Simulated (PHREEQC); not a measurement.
Polishing slurry liquid: an equilibrium model

Solution (60 °C): 13 mmol/kgw HNO3, 0.0017 mmol/kgw H4SiO4 and 4.9 mmol/kgw KH2PO4. It is in equilibrium with CO2 at log p = -3.4 (atm). Otherwise closed; pH follows from the charge balance.

Model: ion-association model, wateq4f.dat, run in PHREEQC.

Each row changes one thing in this solution. This is a speciation only: nothing precipitates in the calculation.

```tsv
case	pH	ionic strength (mol/kgw)	H3PO4 (mol/kgw)	H2PO4- (mol/kgw)	HPO4-2 (mol/kgw)	HCO3- (mol/kgw)	SI of Quartz (SiO2)
as made	2.05	0.0148	0.00307	0.00184	2.24e-8	4.28e-10	-2.25
0.016 mol/kgw H3AsO4 added	1.91	0.0187	0.00340	0.00150	1.39e-8	3.15e-10	-2.25
H4SiO4 from 1.7e-06 to 2.55e-06 mol/kgw	2.05	0.0148	0.00307	0.00184	2.24e-8	4.28e-10	-2.07
0.0049 mol/kgw HBr added	1.89	0.0194	0.00344	0.00146	1.29e-8	3.02e-10	-2.25
temperature from 60 to 55 °C	2.05	0.0149	0.00302	0.00188	2.23e-8	___	-2.19
KH2PO4 replaced by K3PO4 at the same molality	2.75	0.0167	0.00121	0.00368	2.31e-7	2.17e-9	-2.25
KH2PO4 from 0.0049 to 0.00049 mol/kgw	1.94	0.0132	___	0.000155	1.46e-9	3.32e-10	-2.25
H4SiO4 from 1.7e-06 to 1.7e-07 mol/kgw	2.05	0.0148	0.00307	0.00184	2.24e-8	4.28e-10	-3.25
```

Q: Some entries are withheld; supply them.

A: 
- temperature from 60 to 55 °C, HCO3- (mol/kgw): 4.65e-10
- KH2PO4 from 0.0049 to 0.00049 mol/kgw, H3PO4 (mol/kgw): 0.000335

H3PO4, which wateq4f.dat lacks, is added to it with the constant of phreeqc.dat. At this temperature some constants are extrapolated from 25 °C, and those without enthalpy data are left unchanged.
